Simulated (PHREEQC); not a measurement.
Part of a PHREEQC output (ion-association model, phreeqc.dat) (species under 1e-09 mol/kgw left out):

```
Initial solution 1.

-----------------------------Solution composition------------------------------

	Elements           Molality       Moles

	S(6)              1.120e+00   1.120e+00
	Zn                1.200e-01   1.200e-01

----------------------------Description of solution----------------------------

                                       pH  =   0.125      Charge balance
                                       pe  =   4.000
    Specific Conductance (µS/cm,  20°C)  = 220056
                        Density (g/cm³)  =   1.07218
                               Volume (L)  =   1.04222
                        Activity of water  =   0.962
                 Ionic strength (mol/kgw)  =   1.375e+00
                       Mass of water (kg)  =   1.000e+00
                 Total alkalinity (eq/kg)  =  -2.000e+00
                       Temperature (°C)  =  20.00
                  Electrical balance (eq)  =  -3.921e-09
 Percent error, 100*(Cat-|An|)/(Cat+|An|)  =  -0.00
                               Iterations  =  12
                                  Total H  = 1.130124e+02
                                  Total O  = 5.998622e+01

----------------------------Distribution of species----------------------------

                                               Log       Log       Log    mole V
   Species          Molality    Activity  Molality  Activity     Gamma  cm³/mol

   H+              1.018e+00   7.494e-01     0.008    -0.125    -0.133      0.00
   H2O             5.551e+01   9.623e-01     1.744    -0.017     0.000     18.05
S(6)          1.120e+00
   HSO4-           9.820e-01   8.468e-01    -0.008    -0.072    -0.064     40.84
   SO4-2           9.521e-02   1.293e-02    -1.021    -1.888    -0.867     17.91
   ZnSO4           2.774e-02   3.808e-02    -1.557    -1.419     0.137     22.58
   Zn(SO4)2-2      7.528e-03   4.162e-03    -2.123    -2.381    -0.257     -1.69
Zn            1.200e-01
   Zn+2            8.473e-02   1.306e-02    -1.072    -1.884    -0.812    -23.63
   ZnSO4           2.774e-02   3.808e-02    -1.557    -1.419     0.137     22.58
   Zn(SO4)2-2      7.528e-03   4.162e-03    -2.123    -2.381    -0.257     -1.69

------------------------------Saturation indices-------------------------------

  Phase               SI** log IAP   log K(293 K,   1 atm)

  H2(g)            -8.29    -11.38   -3.09  H2
  H2O(g)           -1.65     -0.02    1.63  H2O
  O2(g)           -68.44    -71.30   -2.85  O2
  Zn(OH)2(e)      -13.17     -1.67   11.50  Zn(OH)2

**For a gas, SI = log10(fugacity). Fugacity = pressure * phi / 1 atm.
  For ideal gases, phi = 1.
```

**Question.** What share of the Zn does its main species hold, and what mean charge does dissolved Zn carry?

**Answer.** Zn+2 holds 71 % of the Zn; over all its species the charge per Zn is 1.29.

This is a speciation only: nothing precipitates in the calculation. The ionic strength is past about 0.7 mol/kgw, beyond the range of this activity model, so the values are rough. Rows of some solids may be left out of the saturation table. The pe isn't typed and stays at its default of 4, so the indices of metals, sulfur and redox gases mean little.
